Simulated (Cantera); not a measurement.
**Equilibrium for titanium nitride, carbide and oxide coatings: Ti(OiPr)4 + N2 + H2**

A closed system holds: 1 mol Ti(OiPr)4, 3.4 mol N2, 77 mol H2, held at 1398 K.

These are equilibrium values from Cantera (NASA tables, ideal gas, pure condensed phases), not measurements of a reactor. Candidate condensed phases: C, C6H6, C7H8, C8H18, H2O, Ti, TiC, TiN, TiO, TiO2, Ti2O3, Ti3O5, Ti4O7; 139 gas species. The feed counts by its element totals alone. TiN, TiC: taken at fixed stoichiometry. Condensed phases not in the tables: solid solutions among these carbides, nitrides and lower oxides. Equilibrium is a limit: real reactors are often held back by kinetics, nucleation or transport.

```csv
P (Pa),x H2,x CO,x N2,x CH4,x H,x H2O,x HCN,x NH3,n C(graphite),n TiC(s),n TiN(s)
10,0.924,0.0406,0.0345,3.73e-7,0.000455,1.42e-8,8.72e-5,1.42e-9,6.99,1.00,0
63,0.925,0.0406,0.0345,2.35e-6,0.000181,8.97e-8,8.72e-5,8.96e-9,6.99,1.00,0
400,0.925,0.0406,0.0345,1.49e-5,7.19e-5,5.69e-7,8.72e-5,5.69e-8,6.99,1.00,0
2500,0.925,0.0407,0.0345,9.34e-5,2.88e-5,3.56e-6,8.72e-5,3.56e-7,6.98,1.00,0
16000,0.929,0.0409,0.0296,0.000603,1.14e-5,2.30e-5,8.10e-5,2.12e-6,7.93,0,1.00
100000,0.925,0.0409,0.0297,0.00374,4.55e-6,0.000143,8.09e-5,1.32e-5,7.64,0,1.00
```
x: gas mole fraction; n: condensed amount in mol.

From 10.0 Pa to 25.0 mbar the condensed part is C(graphite) + TiC(s). From 0.160 bar to 1.00 bar the condensed part is C(graphite) + TiN(s).
